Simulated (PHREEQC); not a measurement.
Solution A (0.0022 mol/kgw HF, 0.23 mol/kgw (CH3)4NF, 9.6e-05 mol/kgw H2SiF6 and 0.17 mol/kgw HCl) is mixed with solution B (0.0036 mol/kgw HF, 3.8e-05 mol/kgw (CH3)4NF, 2.7e-05 mol/kgw H4SiO4 and 0.0028 mol/kgw H3PO4) at 20 °C; shares are by mass of water, 1 kg in all. O2 is buffered at 0.21 atm. The system is closed to CO2. Solids allowed: Chalcedony. Others were left out.

All values are PHREEQC results (ion-association model, phreeqc.dat), not measurements.

```
share of solution B    pH  SiF6-2 (mol/kgw)  H2PO4- (mol/kgw)  HF (mol/kgw)  H3PO4 (mol/kgw)  HF2- (mol/kgw)
-------------------  ----  ----------------  ----------------  ------------  ---------------  --------------
0                    2.42           9.60e-5                 0         0.145                0          0.0223
0.1                  2.44           8.91e-5          0.000206         0.132          7.40e-5          0.0189
0.2                  2.45           8.22e-5          0.000415         0.119         0.000145          0.0157
0.3                  2.47           7.53e-5          0.000626         0.106         0.000214          0.0126
0.4                  2.49           6.84e-5          0.000841        0.0919         0.000279         0.00982
0.5                  2.51           6.15e-5           0.00106        0.0780         0.000342         0.00725
0.6                  2.53           5.46e-5           0.00128        0.0638         0.000402         0.00497
0.7                  2.56           4.77e-5           0.00150        0.0493         0.000460         0.00303
0.8                  2.58           4.08e-5           0.00172        0.0344         0.000517         0.00150
0.9                  2.60           3.39e-5           0.00194        0.0190         0.000583        0.000451
1                    2.57           2.59e-5           0.00207       0.00270         0.000732         7.65e-6
```

(CH3)4N+ isn't in the database: it is added as a free cation with an ion size of 4 Å. SiF6-2 is the database's only silicon fluoride.
